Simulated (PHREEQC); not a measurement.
Part of a PHREEQC output (ion-association model, wateq4f.dat) (species under 1e-09 mol/kgw left out):

```
Initial solution 1.

-----------------------------Solution composition------------------------------

	Elements           Molality       Moles

	B                 4.800e-03   4.800e-03
	C(4)              1.100e-03   1.100e-03
	F                 1.920e-02   1.920e-02
	Li                2.520e-02   2.520e-02
	N(-3)             4.800e-03   4.800e-03

----------------------------Description of solution----------------------------

                                       pH  =  10.403      Charge balance
                                       pe  =   4.000
                        Activity of water  =   0.999
                 Ionic strength (mol/kgw)  =   2.638e-02
                       Mass of water (kg)  =   1.000e+00
                 Total alkalinity (eq/kg)  =   1.080e-02
                       Total CO2 (mol/kg)  =   1.100e-03
                       Temperature (°C)  =  20.00
                  Electrical balance (eq)  =   6.315e-18
 Percent error, 100*(Cat-|An|)/(Cat+|An|)  =   0.00
                               Iterations  =   8
                                  Total H  = 1.110378e+02
                                  Total O  = 5.552412e+01

----------------------------Distribution of species----------------------------

                                               Log       Log       Log    mole V
   Species          Molality    Activity  Molality  Activity     Gamma  cm³/mol

   OH-             2.012e-04   1.715e-04    -3.696    -3.766    -0.069     (0)
   H2O             5.551e+01   9.991e-01     1.744    -0.000     0.000     18.05
B             4.800e-03
   H2BO3-          4.512e-03   3.818e-03    -2.346    -2.418    -0.073     (0)
   H3BO3           2.862e-04   2.879e-04    -3.543    -3.541     0.003     (0)
   BF(OH)3-        2.102e-06   1.779e-06    -5.677    -5.750    -0.073     (0)
C(4)          1.100e-03
   CO3-2           6.857e-04   3.809e-04    -3.164    -3.419    -0.255     (0)
   HCO3-           4.143e-04   3.577e-04    -3.383    -3.446    -0.064     (0)
   CO2             3.390e-08   3.411e-08    -7.470    -7.467     0.003     (0)
F             1.920e-02
   F-              1.920e-02   1.637e-02    -1.717    -1.786    -0.069     (0)
   BF(OH)3-        2.102e-06   1.779e-06    -5.677    -5.750    -0.073     (0)
Li            2.520e-02
   Li+             2.520e-02   2.183e-02    -1.599    -1.661    -0.062     (0)
N(-3)         4.800e-03
   NH3             4.301e-03   4.301e-03    -2.366    -2.366     0.000     (0)
   NH4+            4.985e-04   4.276e-04    -3.302    -3.369    -0.067     (0)

------------------------------Saturation indices-------------------------------

  Phase               SI** log IAP   log K(293 K,   1 atm)

  CO2(g)           -6.06     -7.47   -1.41  CO2
  H2(g)           -28.81    -31.93   -3.13  H2
  H2O(g)           -1.64     -0.00    1.64  H2O
  NH3(g)           -4.24     -2.37    1.87  NH3
  O2(g)           -27.30    -30.15   -2.85  O2

**For a gas, SI = log10(fugacity). Fugacity = pressure * phi / 1 atm.
  For ideal gases, phi = 1.
```

**Question.** What share of the N does its main species hold, and what mean charge does dissolved N carry?

**Answer.** NH3 holds 90 % of the N; over all its species the charge per N is 0.10.

Precipitation was switched off in this run. Real BF4- forms and hydrolyses slowly; the run takes it at equilibrium. Rows of some solids may be left out of the saturation table. The pe isn't typed and stays at its default of 4, so the indices of metals, sulfur and redox gases mean little.
